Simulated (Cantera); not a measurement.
A Cantera script and what it prints.

```python
import numpy as np
import cantera as ct

gas_names = """
    O3
""".split()
cond_names = """
    TiO(a) TiO(b) TiO(L) Ti3O5(a) Ti3O5(b) Ti3O5(L)
""".split()


# ... load() reads the species with a 1 bar reference pressure and builds the phases ...
species = {s.name: s for s in load("nasa_gas.yaml", gas_names) + load("nasa_condensed.yaml", cond_names)}
# Each term lists the table entries of one substance; the one whose range holds T is used.
reactions = {
    '2 O3(g) + 9 TiO = 3 Ti3O5':
        [(-2, ['O3']), (-9, ['TiO(a)', 'TiO(b)', 'TiO(L)']), (3, ['Ti3O5(a)', 'Ti3O5(b)', 'Ti3O5(L)'])],
}


def pick(names, T):
    return next(species[n] for n in names if species[n].thermo.min_temp <= T <= species[n].thermo.max_temp)


results = []
for label, terms in reactions.items():
    print(label)
    print("     T/K   dH/kJ  dS/(J/K)   dG/kJ   log10 K")
    for T in [375, 475, 575, 675, 775, 875, 975, 1075]:
        used = [(nu, pick(names, T)) for nu, names in terms]
        dH = sum(nu * s.thermo.h(T) for nu, s in used) / 1e6
        dS = sum(nu * s.thermo.s(T) for nu, s in used) / 1e3
        dG = dH - T * dS / 1e3
        logK = -dG * 1e6 / (ct.gas_constant * T * np.log(10))
        results.append((label, T, dH, dS, dG, logK, [s.name for _, s in used]))
        print(f"{T:8g} {dH:8.1f} {dS:8.1f} {dG:8.1f} {logK:8.2f}")
```

Result:

```
2 O3(g) + 9 TiO = 3 Ti3O5
     T/K   dH/kJ  dS/(J/K)   dG/kJ   log10 K
     375  -2774.0   -393.8  -2626.4   365.83
     475  -2729.2   -293.4  -2589.9   284.80
     575  -2727.3   -289.7  -2560.7   232.62
     675  -2726.7   -288.6  -2531.8   195.92
     775  -2726.9   -288.9  -2503.0   168.70
     875  -2727.7   -289.8  -2474.0   147.69
     975  -2729.0   -291.2  -2445.0   130.99
    1075  -2730.6   -292.8  -2415.8   117.38
```

Cantera with NASA thermochemical tables; ideal gases at 1 bar, condensed phases pure. TiO: taken at fixed stoichiometry. Condensed species are held in their standard states even where they would react or evaporate.
